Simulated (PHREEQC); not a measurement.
0.099 mol of Quartz (SiO2) reacts with 1 kg of water at 40 °C by the database's rate law, with 0.74 m² per mol, salt factor 1. Oxygen is held at 0.21 atm. No CO2 enters from the air. No other solid was allowed to form.

The numbers come from PHREEQC with the ion-association model, phreeqc.dat.

### Question
Predict SI of Quartz at time (s) = 3750000, 7500000, 1.00e7, 1.62e7, 2.00e7.

### Answer
```
time (s)  SI of Quartz
--------  ------------
3750000          -3.73
7500000          -3.43
1.00e7           -3.30
1.62e7           -3.09
2.00e7           -3.00
```

Away from 25 °C the constants follow the database's enthalpies or fits; those with neither stay at their 25 °C values.
